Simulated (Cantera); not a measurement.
Input (Python, Cantera):

```python
import numpy as np
import cantera as ct

gas = ct.Solution("gri30.yaml")
gas.TPX = 550, 500000, {'C2H6': 1, 'O2': 2.69, 'N2': 10.1}
flame = ct.FreeFlame(gas, width=0.013)
flame.set_refine_criteria(ratio=3, slope=0.08, curve=0.16)
flame.transport_model = "mixture-averaged"
flame.solve(loglevel=0, auto=True)
flame.transport_model = "multicomponent"
flame.soret_enabled = False
flame.solve(loglevel=0, refine_grid=True)
z, T = flame.grid, flame.T
thick = (T[-1] - T[0]) / np.gradient(T, z).max()
show = ['C2H6', 'O2', 'CH2', 'C2H4', 'HO2', 'H2O2']
print(f"laminar burning velocity  {flame.velocity[0] * 100:.3f} cm/s")
print(f"burnt temperature         {T[-1]:.1f} K")
print(f"thermal thickness         {thick * 1e3:.4f} mm")
print(f"grid points               {len(z)}")
z0 = z[flame.heat_release_rate.argmax()]
print(f"{'z/mm':>9s}{'T/K':>9s}{'u/(m/s)':>9s}" + "".join(f"{s:>11s}" for s in show))
rows = []
for k in (-3, -2, -1.5, -1, -0.5, -0.25, 0, 0.25, 0.5, 1, 2, 4, 8):
    zz = z0 + k * thick
    rows.append([k * thick, np.interp(zz, z, T), np.interp(zz, z, flame.velocity),
                 *(np.interp(zz, z, flame.X[gas.species_index(s)]) for s in show)])
    print(f"{rows[-1][0] * 1e3:9.3f}{rows[-1][1]:9.1f}{rows[-1][2]:9.3f}" + "".join(f"{x:11.3e}" for x in rows[-1][3:]))
```

Result:

```
laminar burning velocity  68.318 cm/s
burnt temperature         2286.8 K
thermal thickness         0.0897 mm
grid points               147
     z/mm      T/K  u/(m/s)       C2H6         O2        CH2       C2H4        HO2       H2O2
   -0.269    550.3    0.685  7.236e-02  1.946e-01 -8.872e-18  7.683e-07  1.896e-07  1.944e-07
   -0.179    554.1    0.693  7.204e-02  1.934e-01 -1.060e-17  1.309e-05  2.350e-06  2.413e-06
   -0.135    568.3    0.714  7.151e-02  1.911e-01  4.505e-16  7.772e-05  1.117e-05  1.107e-05
   -0.090    663.9    0.845  6.849e-02  1.807e-01  1.247e-14  7.749e-04  8.621e-05  7.100e-05
   -0.045   1112.0    1.465  4.542e-02  1.335e-01  2.102e-08  6.227e-03  5.240e-04  2.551e-04
   -0.022   1522.9    2.060  1.728e-02  8.699e-02  4.502e-06  9.511e-03  3.879e-04  7.210e-05
    0.000   1901.6    2.622  9.868e-04  4.035e-02  6.780e-05  3.680e-03  1.085e-04  3.659e-06
    0.022   2093.6    2.893  5.411e-06  1.456e-02  6.112e-05  2.256e-04  1.999e-05  8.466e-07
    0.045   2159.5    2.976  5.975e-08  5.230e-03  1.599e-05  6.456e-06  5.936e-06  3.522e-07
    0.090   2201.0    3.021  5.549e-11  1.221e-03  6.039e-07  1.020e-08  1.654e-06  1.773e-07
    0.179   2233.6    3.058  5.050e-15  4.424e-04  4.475e-09  4.961e-11  6.775e-07  1.041e-07
    0.359   2260.0    3.090  4.241e-18  1.800e-04  1.364e-11  2.177e-13  2.474e-07  5.261e-08
    0.718   2276.5    3.110  8.240e-19  6.430e-05  1.718e-13  1.904e-15  7.075e-08  2.194e-08
```

Cantera simulation using GRI-Mech 3.0 (53 species, 325 reactions); the numbers are that mechanism's predictions, not measurements. Burning velocities carry a grid error of a few per cent, more on coarse grids.
